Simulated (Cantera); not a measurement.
Feed: 1 mol acetone, 0.076 mol CO₂, 1.4 mol O₂, at 1698.15 K and 18.0 Torr.

These are equilibrium values from Cantera (NASA tables, ideal gas, pure condensed phases), not measurements of a reactor. Candidate condensed phases: C, C₆H₆, C₇H₈, C₈H₁₈, H₂O; 110 gas species. The feed counts by its element totals alone. Kinetics and transport are ignored.

Base state: CO 0.468, H₂ 0.387, H₂O 0.106, CO₂ 0.0378, H 0.000581 (mole fractions); condensed: gas only.

**Question.** What changes in the equilibrium state with this change: 0.1 mol H₂S added?

**Answer.** 
```tsv
species	before	after
CO	0.468	0.459
H₂	0.387	0.388
H₂O	0.106	0.104
H₂S	0	0.00592
S₂	0	0.00401
CO₂	0.0378	0.0361
SH	0	0.00128
SO	0	0.000261
COS	0	0.000241
SO₂	0	0.000233
```
Further candidate phases: H₂SO₄, S.
